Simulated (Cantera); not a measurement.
A perfectly stirred reactor is fed with 2.29 % C₂H₄, 2.10 % O₂, 95.6 % N₂, equivalence ratio 3.3, at 1.80 bar; it is held at 1225 K, and followed from long to short residence time.

Computed with Cantera and GRI-Mech 3.0 (53 species, 325 reactions). GRI-Mech 3.0 was tuned for natural gas; its chemistry of ethylene as a main component is partial and can be far from experiment. The temperature is held fixed by assumption; the heat of reaction is taken as removed at once.

One state of this run: x C₂H₄ = 0.00557; x O₂ = 0.00226; x HCO = 8.54e-8; x H = 5.89e-6; x OH = 2.29e-7. x: mole fraction; the columns are a selection and need not sum to one.

**Question.** Which value of τ (s) does it belong to?
A. 0.072
B. 0.0041
C. 0.19
D. 0.045

**Answer.** D, 0.045
